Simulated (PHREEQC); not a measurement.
PHREEQC input (Pitzer model, pitzer.dat):

```
SOLUTION 1
  temp 25
  units mol/kgw
  pH 7 charge
  S(6) 0.72
  Na 0.72
  Cl 0.48
  Fe 0.24
END
```

Output:

```
Initial solution 1.

-----------------------------Solution composition------------------------------

	Elements           Molality       Moles

	Cl                4.800e-01   4.800e-01
	Fe                2.400e-01   2.400e-01
	Na                7.200e-01   7.200e-01
	S(6)              7.200e-01   7.200e-01

----------------------------Description of solution----------------------------

                                       pH  =   0.553      Charge balance
                                       pe  =   4.000
    Specific Conductance (µS/cm,  25°C)  = 132460
                        Density (g/cm³)  =   1.08373
                               Volume (L)  =   1.03058
                        Activity of water  =   0.961
                 Ionic strength (mol/kgw)  =   2.134e+00
                       Mass of water (kg)  =   1.000e+00
                 Total alkalinity (eq/kg)  =  -7.200e-01
                       Temperature (°C)  =  25.00
                  Electrical balance (eq)  =  -9.501e-10
 Percent error, 100*(Cat-|An|)/(Cat+|An|)  =  -0.00
                               Iterations  =  20
                         Gamma iterations  =   5
                      Osmotic coefficient  =   0.87220
                         Density of water  =   0.99704
                                  Total H  = 1.117324e+02
                                  Total O  = 5.838622e+01

----------------------------Distribution of species----------------------------

                                                    MacInnes  MacInnes
                                MacInnes       Log       Log       Log    mole V
   Species          Molality    Activity  Molality  Activity     Gamma  cm³/mol

   H+              3.468e-01   2.797e-01    -0.460    -0.553    -0.093      0.00
   OH-             1.023e-13   3.479e-14   -12.990   -13.459    -0.468     -0.43
   H2O             5.551e+01   9.614e-01     1.744    -0.017     0.000     18.07
Cl            4.800e-01
   Cl-             4.800e-01   2.747e-01    -0.319    -0.561    -0.242     19.33
Fe            2.400e-01
   Fe+2            2.400e-01   5.423e-02    -0.620    -1.266    -0.646    -19.71
Na            7.200e-01
   Na+             7.200e-01   4.917e-01    -0.143    -0.308    -0.166      0.19
S(6)          7.200e-01
   HSO4-           3.732e-01   2.696e-01    -0.428    -0.569    -0.141     41.44
   SO4-2           3.468e-01   1.012e-02    -0.460    -1.995    -1.535     21.52

------------------------------Saturation indices-------------------------------

  Phase               SI** log IAP   log K(298 K,   1 atm)

  H2O(g)           -1.52     -0.02    1.50  H2O
  Halite           -2.45     -0.87    1.58  NaCl
  Mirabilite       -1.54     -2.78   -1.24  Na2SO4:10H2O
  Thenardite       -2.31     -2.61   -0.30  Na2SO4

**For a gas, SI = log10(fugacity). Fugacity = pressure * phi / 1 atm.
  For ideal gases, phi = 1.
```

This is a speciation only: nothing precipitates in the calculation. In brines, pH and single-ion activities rest on the MacInnes convention. Rows of some solids may be left out of the saturation table. The pe isn't typed and stays at its default of 4, so the indices of metals, sulfur and redox gases mean little.
